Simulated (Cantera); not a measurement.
**Reactions in the system C-Cl-Ti**

Cantera with NASA thermochemical tables; ideal gases at 1 bar, condensed phases pure. Values are per mole of reaction as written; species without (g) are pure solids or liquids, kept so even where they would boil at 1 bar. TiC: taken at fixed stoichiometry.

4 TiCl3 → Ti + 3 TiCl4

| T (K) | ΔH° (kJ) | ΔS° (J/K) | ΔG° (kJ) | log10 K |
|---|---|---|---|---|
| 300 | 474.6 | 229.4 | 405.8 | -70.65 |
| 375 | 479.9 | 245.2 | 388.0 | -54.04 |
| 400 | 481.7 | 249.7 | 381.8 | -49.85 |
| 425 | 483.4 | 253.9 | 375.5 | -46.15 |
| 450 | 485.1 | 257.8 | 369.1 | -42.84 |
| 475 | 486.8 | 261.4 | 362.6 | -39.87 |
| 500 | 488.5 | 264.9 | 356.0 | -37.19 |
| 525 | 490.1 | 268.1 | 349.4 | -34.76 |
| 550 | 491.7 | 271.1 | 342.6 | -32.54 |

CCl4(g) + TiCl4(g) → TiC + 8 Cl(g)

```json
[
 {"T (K)": "300", "ΔH° (kJ)": "1645.3", "ΔS° (J/K)": "680.9", "ΔG° (kJ)": "1441.0", "log10 K": "-250.90"},
 {"T (K)": "375", "ΔH° (kJ)": "1647.5", "ΔS° (J/K)": "687.4", "ΔG° (kJ)": "1389.7", "log10 K": "-193.57"},
 {"T (K)": "400", "ΔH° (kJ)": "1648.2", "ΔS° (J/K)": "689.2", "ΔG° (kJ)": "1372.5", "log10 K": "-179.23"},
 {"T (K)": "425", "ΔH° (kJ)": "1648.9", "ΔS° (J/K)": "690.9", "ΔG° (kJ)": "1355.3", "log10 K": "-166.57"},
 {"T (K)": "450", "ΔH° (kJ)": "1649.6", "ΔS° (J/K)": "692.5", "ΔG° (kJ)": "1338.0", "log10 K": "-155.31"},
 {"T (K)": "475", "ΔH° (kJ)": "1650.3", "ΔS° (J/K)": "694.0", "ΔG° (kJ)": "1320.6", "log10 K": "-145.22"},
 {"T (K)": "500", "ΔH° (kJ)": "1651.0", "ΔS° (J/K)": "695.4", "ΔG° (kJ)": "1303.3", "log10 K": "-136.15"},
 {"T (K)": "525", "ΔH° (kJ)": "1651.7", "ΔS° (J/K)": "696.8", "ΔG° (kJ)": "1285.9", "log10 K": "-127.94"},
 {"T (K)": "550", "ΔH° (kJ)": "1652.3", "ΔS° (J/K)": "698.0", "ΔG° (kJ)": "1268.4", "log10 K": "-120.46"}
]
```

3 TiCl4 + TiC → CCl4(g) + 4 TiCl2

| T (K) | ΔH° (kJ) | ΔS° (J/K) | ΔG° (kJ) | log10 K |
|---|---|---|---|---|
| 300 | 438.7 | -122.7 | 475.5 | -82.80 |
| 375 | 431.1 | -145.4 | 485.6 | -67.64 |
| 400 | 428.7 | -151.5 | 489.3 | -63.90 |
| 425 | 426.4 | -157.1 | 493.2 | -60.62 |
| 450 | 424.2 | -162.3 | 497.2 | -57.71 |
| 475 | 422.0 | -167.0 | 501.3 | -55.13 |
| 500 | 419.8 | -171.4 | 505.5 | -52.81 |
| 525 | 417.7 | -175.5 | 509.9 | -50.73 |
| 550 | 415.7 | -179.3 | 514.3 | -48.84 |

2 C + TiCl4 → TiC + CCl4(g)

| T (K) | ΔH° (kJ) | ΔS° (J/K) | ΔG° (kJ) | log10 K |
|---|---|---|---|---|
| 300 | 524.2 | 70.2 | 503.2 | -87.61 |
| 375 | 521.1 | 60.8 | 498.3 | -69.40 |
| 400 | 520.1 | 58.3 | 496.8 | -64.87 |
| 425 | 519.2 | 56.1 | 495.3 | -60.88 |
| 450 | 518.3 | 54.0 | 494.0 | -57.34 |
| 475 | 517.4 | 52.1 | 492.6 | -54.17 |
| 500 | 516.5 | 50.3 | 491.4 | -51.33 |
| 525 | 515.7 | 48.6 | 490.1 | -48.76 |
| 550 | 514.8 | 47.0 | 488.9 | -46.43 |
